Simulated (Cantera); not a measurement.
Source: NASA polynomial tables (part measured, part estimated), evaluated in Cantera. Values are per mole of reaction as written; species without (g) are pure solids or liquids, kept so even where they would boil at 1 bar.

Problem. Between 300 and 1050 K, where is each reaction favourable under standard conditions?
- 3 N2O(g) + CrN → CrO3(g) + 7 N(g)

Solution. 
- 3 N2O(g) + CrN → CrO3(g) + 7 N(g): ΔG° is 2696 kJ at 300 K and 2199 kJ at 1050 K; it stays positive (K < 1). ΔH° is 2903 kJ and ΔS° 671 J/K at 1050 K.
